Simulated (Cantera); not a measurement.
A freely propagating, adiabatic, planar premixed flame of C2H6 : O2 : N2 = 1 : 2.5 : 9.4 (molar parts), unburnt at 600 K and 160000 Pa; mixture-averaged transport, grid criteria slope 0.08 and curve 0.16, no radiation.

Model: GRI-Mech 3.0 (53 species, 325 reactions), integrated in Cantera. Burning velocities carry a grid error of a few per cent, more on coarse grids.

Question: Predict: laminar burning velocity; thermal thickness; peak x(C2H4); peak x(CH4); peak x(HO2).

Answer: 
```json
{
  "laminar_burning_velocity": "94.5 cm/s",
  "thermal_thickness": "0.233 mm",
  "peak x(C2H4)": "0.0103",
  "peak x(CH4)": "0.00618",
  "peak x(HO2)": "0.000453"
}
```
